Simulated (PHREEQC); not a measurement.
PHREEQC input (ion-association model, phreeqc.dat):

```
SOLUTION 1
  temp 25
  units mol/kgw
  pH 7 charge
  S(6) 0.15
  Mn(2) 0.15
END
```

Output (species under 1e-08 mol/kgw left out):

```
Initial solution 1.

-----------------------------Solution composition------------------------------

	Elements           Molality       Moles

	Mn(2)             1.500e-01   1.500e-01
	S(6)              1.500e-01   1.500e-01

----------------------------Description of solution----------------------------

                                       pH  =   6.335      Charge balance
                                       pe  =   4.000
    Specific Conductance (µS/cm,  25°C)  = 11735
                        Density (g/cm³)  =   1.01803
                               Volume (L)  =   1.00453
                        Activity of water  =   0.996
                 Ionic strength (mol/kgw)  =   3.131e-01
                       Mass of water (kg)  =   1.000e+00
                 Total alkalinity (eq/kg)  =  -7.986e-15
                       Temperature (°C)  =  25.00
                  Electrical balance (eq)  =   1.042e-10
 Percent error, 100*(Cat-|An|)/(Cat+|An|)  =   0.00
                               Iterations  =   9
                                  Total H  = 1.110124e+02
                                  Total O  = 5.610622e+01

----------------------------Distribution of species----------------------------

                                               Log       Log       Log    mole V
   Species          Molality    Activity  Molality  Activity     Gamma  cm³/mol

   H+              5.928e-07   4.628e-07    -6.227    -6.335    -0.108      0.00
   OH-             3.250e-08   2.179e-08    -7.488    -7.662    -0.174     -3.27
   H2O             5.551e+01   9.961e-01     1.744    -0.002     0.000     18.07
Mn(2)         1.500e-01
   Mn+2            7.827e-02   2.243e-02    -1.106    -1.649    -0.543    -17.12
   MnSO4           7.173e-02   7.709e-02    -1.144    -1.113     0.031     22.54
   MnOH+           1.747e-06   1.241e-06    -5.758    -5.906    -0.149     (0)
S(6)          1.500e-01
   SO4-2           7.827e-02   1.933e-02    -1.106    -1.714    -0.607     16.51
   MnSO4           7.173e-02   7.709e-02    -1.144    -1.113     0.031     22.54
   HSO4-           1.187e-06   8.698e-07    -5.926    -6.061    -0.135     40.75

------------------------------Saturation indices-------------------------------

  Phase               SI** log IAP   log K(298 K,   1 atm)

  H2(g)           -20.72    -23.82   -3.10  H2
  H2O(g)           -1.50     -0.00    1.50  H2O
  Hausmannite      -7.31     53.72   61.03  Mn3O4
  Manganite        -3.99     21.35   25.34  MnOOH
  O2(g)           -41.85    -44.74   -2.89  O2
  Pyrochroite      -4.18     11.02   15.20  Mn(OH)2
  Pyrolusite       -9.70     31.68   41.38  MnO2:H2O

**For a gas, SI = log10(fugacity). Fugacity = pressure * phi / 1 atm.
  For ideal gases, phi = 1.
```

Precipitation was switched off in this run. Species that the database lacks are ignored. Rows of some solids may be left out of the saturation table. The pe isn't typed and stays at its default of 4, so the indices of metals, sulfur and redox gases mean little.
